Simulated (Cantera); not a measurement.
Cantera with NASA thermochemical tables; ideal gases at 1 bar, condensed phases pure. Values are per mole of reaction as written; species without (g) are pure solids or liquids, kept so even where they would boil at 1 bar.

K₂CO₃ = 2 K + CO(g) + 2 O(g)

```csv
T (K),ΔH° (kJ),ΔS° (J/K),ΔG° (kJ),log10 K,condensed phases
300,…,…,…,…,"K₂CO₃(s), K(s)"
998,1528.6,492.0,1037.6,-54.31,"K₂CO₃(s), K(l)"
1023,1527.3,490.7,1025.3,-52.35,"K₂CO₃(s), K(l)"
1048,1525.9,489.3,1013.1,-50.49,"K₂CO₃(s), K(l)"
1073,1524.5,488.0,1000.9,-48.72,"K₂CO₃(s), K(l)"
1098,1523.0,486.6,988.7,-47.03,"K₂CO₃(s), K(l)"
1123,1521.5,485.3,976.5,-45.42,"K₂CO₃(s), K(l)"
1148,1519.9,483.9,964.4,-43.88,"K₂CO₃(s), K(l)"
1173,1518.3,482.5,952.3,-42.41,"K₂CO₃(s), K(l)"
1198,1489.0,457.6,940.8,-41.02,"K₂CO₃(l), K(l)"
1223,…,…,…,…,"K₂CO₃(l), K(l)"
1248,…,…,…,…,"K₂CO₃(l), K(l)"
```

### Question
Some entries are withheld; supply them.

### Answer

- 300, ΔH° (kJ): 1538.0
- 300, ΔS° (J/K): 493.7
- 300, ΔG° (kJ): 1389.9
- 300, log10 K: -242.00
- 1223, ΔH° (kJ): 1487.3
- 1223, ΔS° (J/K): 456.2
- 1223, ΔG° (kJ): 929.4
- 1223, log10 K: -39.70
- 1248, ΔH° (kJ): 1485.7
- 1248, ΔS° (J/K): 454.8
- 1248, ΔG° (kJ): 918.0
- 1248, log10 K: -38.42
